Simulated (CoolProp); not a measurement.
A simple Rankine cycle with isopentane: condensing at 319.15 K, boiler at 0.588 MPa, turbine inlet 365.9 K, turbine efficiency 0.75, pump efficiency 0.8, no recuperator. Each further row changes one setting.

The numbers come from the reference Helmholtz-energy equation of state, Lemmon 2006 in CoolProp. It is a short technical equation, of lower accuracy than the large ones.

```
case                             thermal efficiency (%)  net work (kJ/kg)  heat in (kJ/kg)  turbine exit temperature (K)  volume ratio over the turbine
-------------------------------  ----------------------  ----------------  ---------------  ----------------------------  -----------------------------
as stated                                           7.8              31.3              402                         341.8                           3.35
turbine inlet 385.9 K                               7.6              33.8              446                         362.7                           3.29
condensing temperature 311.15 K                     9.0               ___              421                           ___                            ___
boiler pressure 0.412 MPa                           ___               ___              410                         350.0                            ___
turbine efficiency 0.65                             6.7              27.0              402                         344.0                           3.37
```

Task: What belongs in the gaps?

Result: 
- condensing temperature 311.15 K, net work (kJ/kg): 38.0
- condensing temperature 311.15 K, turbine exit temperature (K): 337.3
- condensing temperature 311.15 K, volume ratio over the turbine: 4.28
- boiler pressure 0.412 MPa, thermal efficiency (%): 5.6
- boiler pressure 0.412 MPa, net work (kJ/kg): 22.8
- boiler pressure 0.412 MPa, volume ratio over the turbine: 2.28
